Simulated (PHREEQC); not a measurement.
Part of a PHREEQC output (ion-association model, phreeqc.dat) (species under 1e-09 mol/kgw left out):

```
Initial solution 1.

-----------------------------Solution composition------------------------------

	Elements           Molality       Moles

	Cl                1.100e-02   1.100e-02
	N(-3)             1.100e-02   1.100e-02
	Na                2.200e-04   2.200e-04
	P                 1.100e-04   1.100e-04

----------------------------Description of solution----------------------------

                                       pH  =   7.193      Charge balance
                                       pe  =   4.000
    Specific Conductance (µS/cm,  17°C)  = 1279
                        Density (g/cm³)  =   0.99898
                               Volume (L)  =   1.00162
                        Activity of water  =   1.000
                 Ionic strength (mol/kgw)  =   1.123e-02
                       Mass of water (kg)  =   1.000e+00
                 Total alkalinity (eq/kg)  =   1.100e-04
                       Temperature (°C)  =  17.00
                  Electrical balance (eq)  =   1.138e-13
 Percent error, 100*(Cat-|An|)/(Cat+|An|)  =   0.00
                               Iterations  =   5
                                  Total H  = 1.110565e+02
                                  Total O  = 5.550666e+01

----------------------------Distribution of species----------------------------

                                               Log       Log       Log    mole V
   Species          Molality    Activity  Molality  Activity     Gamma  cm³/mol

   OH-             9.326e-08   8.358e-08    -7.030    -7.078    -0.048     -4.42
   H+              7.041e-08   6.412e-08    -7.152    -7.193    -0.041      0.00
   H2O             5.551e+01   9.996e-01     1.744    -0.000     0.000     18.04
Cl            1.100e-02
   Cl-             1.100e-02   9.867e-03    -1.959    -2.006    -0.047     17.84
N(-3)         1.100e-02
   NH4+            1.095e-02   9.781e-03    -1.961    -2.010    -0.049     17.73
   NH3             4.848e-05   4.861e-05    -4.314    -4.313     0.001     24.02
Na            2.200e-04
   Na+             2.200e-04   1.980e-04    -3.658    -3.703    -0.046     -1.84
   NaHPO4-         1.731e-08   1.561e-08    -7.762    -7.807    -0.045     34.40
P             1.100e-04
   HPO4-2          6.147e-05   4.044e-05    -4.211    -4.393    -0.182      7.18
   H2PO4-          4.851e-05   4.374e-05    -4.314    -4.359    -0.045     33.46
   NaHPO4-         1.731e-08   1.561e-08    -7.762    -7.807    -0.045     34.40

------------------------------Saturation indices-------------------------------

  Phase               SI** log IAP   log K(290 K,   1 atm)

  H2(g)           -22.42    -25.50   -3.08  H2
  H2O(g)           -1.71     -0.00    1.71  H2O
  Halite           -7.27     -5.71    1.56  NaCl
  NH3(g)           -6.28     -4.31    1.97  NH3
  O2(g)           -41.20    -44.03   -2.83  O2

**For a gas, SI = log10(fugacity). Fugacity = pressure * phi / 1 atm.
  For ideal gases, phi = 1.
```

What share of the P does its main species hold, and what mean charge does dissolved P carry?

HPO4-2 holds 56 % of the P; over all its species the charge per P is -1.56.

This is a speciation only: nothing precipitates in the calculation. Rows of some solids may be left out of the saturation table. The pe isn't typed and stays at its default of 4, so the indices of metals, sulfur and redox gases mean little. Solids whose constants lack an enthalpy keep their 25 °C log K in the table.
